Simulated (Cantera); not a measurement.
Feed: 1 mol CCl4, 0.089 mol H2, at 1725 K and 78.0 mbar.

Cantera equilibrium calculation (NASA polynomials, part measured and part estimated; ideal gas, pure solids and liquids). The numbers say what is thermodynamically allowed, not how fast it happens.

| species | before | after |
|---|---|---|
| Cl2 | 0.426 | 0.911 |
| HCl | 0.0634 | 0.0855 |
| CCl4 | 1.19e-6 | 0.00309 |
| Cl | 0.511 | 9.16e-5 |
| C2Cl2 | 3.64e-5 | <1e-9 |
| C(graphite), mol | 1.000 | 0.994 |
Gas species are given as mole fractions.

Task: Which change was made?
A) H2 from 0.089 to 0.71 mol
B) temperature from 1725 K to 3375 K
C) temperature from 1725 K to 1875 K
D) temperature from 1725 K to 848 K

Result: D, temperature from 1725 K to 848 K. Gases not in the tables: chlorinated aromatics
